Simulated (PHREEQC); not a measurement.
PHREEQC input (ion-association model, wateq4f.dat):

```
SOLUTION 1
  temp 65
  units mmol/kgw
  pH 7 charge
  S(6) 2.9
  Ni 2.9
  Cl 0.96
  Ca 0.48
END
```

Output (species under 1e-08 mol/kgw left out):

```
Initial solution 1.

-----------------------------Solution composition------------------------------

	Elements           Molality       Moles

	Ca                4.800e-04   4.800e-04
	Cl                9.600e-04   9.600e-04
	Ni                2.900e-03   2.900e-03
	S(6)              2.900e-03   2.900e-03

----------------------------Description of solution----------------------------

                                       pH  =   5.863      Charge balance
                                       pe  =   4.000
                        Activity of water  =   1.000
                 Ionic strength (mol/kgw)  =   1.039e-02
                       Mass of water (kg)  =   1.000e+00
                 Total alkalinity (eq/kg)  =   1.153e-15
                       Temperature (°C)  =  65.00
                  Electrical balance (eq)  =   1.244e-14
 Percent error, 100*(Cat-|An|)/(Cat+|An|)  =   0.00
                               Iterations  =   5
                                  Total H  = 1.110124e+02
                                  Total O  = 5.551782e+01

----------------------------Distribution of species----------------------------

                                               Log       Log       Log    mole V
   Species          Molality    Activity  Molality  Activity     Gamma  cm³/mol

   H+              1.514e-06   1.371e-06    -5.820    -5.863    -0.043      0.00
   OH-             9.855e-08   8.779e-08    -7.006    -7.057    -0.050     (0)
   H2O             5.551e+01   9.999e-01     1.744    -0.000     0.000     18.37
Ca            4.800e-04
   Ca+2            3.820e-04   2.464e-04    -3.418    -3.608    -0.190     (0)
   CaSO4           9.801e-05   9.824e-05    -4.009    -4.008     0.001     (0)
Cl            9.600e-04
   Cl-             9.564e-04   8.522e-04    -3.019    -3.069    -0.050     (0)
   NiCl+           3.552e-06   3.171e-06    -5.449    -5.499    -0.049     (0)
Ni            2.900e-03
   Ni+2            2.333e-03   1.481e-03    -2.632    -2.829    -0.197     (0)
   NiSO4           5.611e-04   5.625e-04    -3.251    -3.250     0.001     (0)
   NiCl+           3.552e-06   3.171e-06    -5.449    -5.499    -0.049     (0)
   NiOH+           1.994e-06   1.780e-06    -5.700    -5.750    -0.049     (0)
   Ni(SO4)2-2      5.050e-08   3.206e-08    -7.297    -7.494    -0.197     (0)
S(6)          2.900e-03
   SO4-2           2.240e-03   1.438e-03    -2.650    -2.842    -0.193     (0)
   NiSO4           5.611e-04   5.625e-04    -3.251    -3.250     0.001     (0)
   CaSO4           9.801e-05   9.824e-05    -4.009    -4.008     0.001     (0)
   HSO4-           5.777e-07   5.164e-07    -6.238    -6.287    -0.049     (0)
   Ni(SO4)2-2      5.050e-08   3.206e-08    -7.297    -7.494    -0.197     (0)

------------------------------Saturation indices-------------------------------

  Phase               SI** log IAP   log K(338 K,   1 atm)

  Bunsenite        -1.48      8.90   10.38  NiO
  Gypsum           -1.78     -6.45   -4.67  CaSO4:2H2O
  H2(g)           -19.73    -23.03   -3.30  H2
  H2O(g)           -0.60     -0.00    0.60  H2O
  Morenosite       -3.57     -5.67   -2.11  NiSO4:7H2O
  Ni(OH)2          -4.54      8.90   13.44  Ni(OH)2
  Ni4(OH)6SO4     -10.98     21.02   32.00  Ni4(OH)6SO4
  O2(g)           -31.86    -34.94   -3.08  O2
  Portlandite     -11.99      8.12   20.11  Ca(OH)2
  Retgersite       -3.73     -5.67   -1.94  NiSO4:6H2O

**For a gas, SI = log10(fugacity). Fugacity = pressure * phi / 1 atm.
  For ideal gases, phi = 1.
```

This is a speciation only: nothing precipitates in the calculation. At this temperature some constants are extrapolated from 25 °C, and those without enthalpy data are left unchanged. Rows of some solids may be left out of the saturation table. The pe isn't typed and stays at its default of 4, so the indices of metals, sulfur and redox gases mean little. Solids whose constants lack an enthalpy keep their 25 °C log K in the table.
